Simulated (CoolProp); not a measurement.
A simple Rankine cycle with 1-butene: condensing at 294.15 K, boiler at 3.05 MPa, turbine inlet 418 K, turbine efficiency 0.7, pump efficiency 0.7, no recuperator. Each further row changes one setting.

Computed with CoolProp (reference Helmholtz-energy equation of state, Lemmon 2005). It is a short technical equation, of lower accuracy than the large ones.

```json
[
 {"case": "as stated", "thermal efficiency (%)": "13.8", "net work (kJ/kg)": "70.1", "heat in (kJ/kg)": "509", "turbine exit temperature (K)": "___", "volume ratio over the turbine": "13.9"},
 {"case": "turbine inlet 438 K", "thermal efficiency (%)": "14.0", "net work (kJ/kg)": "78.7", "heat in (kJ/kg)": "564", "turbine exit temperature (K)": "364.2", "volume ratio over the turbine": "12.9"},
 {"case": "condensing temperature 286.15 K", "thermal efficiency (%)": "___", "net work (kJ/kg)": "78.0", "heat in (kJ/kg)": "527", "turbine exit temperature (K)": "332.5", "volume ratio over the turbine": "17.9"},
 {"case": "boiler pressure 2.13 MPa", "thermal efficiency (%)": "___", "net work (kJ/kg)": "68.1", "heat in (kJ/kg)": "543", "turbine exit temperature (K)": "358.3", "volume ratio over the turbine": "8.57"},
 {"case": "turbine efficiency 0.6", "thermal efficiency (%)": "___", "net work (kJ/kg)": "59.1", "heat in (kJ/kg)": "509", "turbine exit temperature (K)": "344.5", "volume ratio over the turbine": "14.2"}
]
```

**Question.** Complete the blanks.

**Answer.** 
- as stated, turbine exit temperature (K): 338.3
- condensing temperature 286.15 K, thermal efficiency (%): 14.8
- boiler pressure 2.13 MPa, thermal efficiency (%): 12.5
- turbine efficiency 0.6, thermal efficiency (%): 11.6
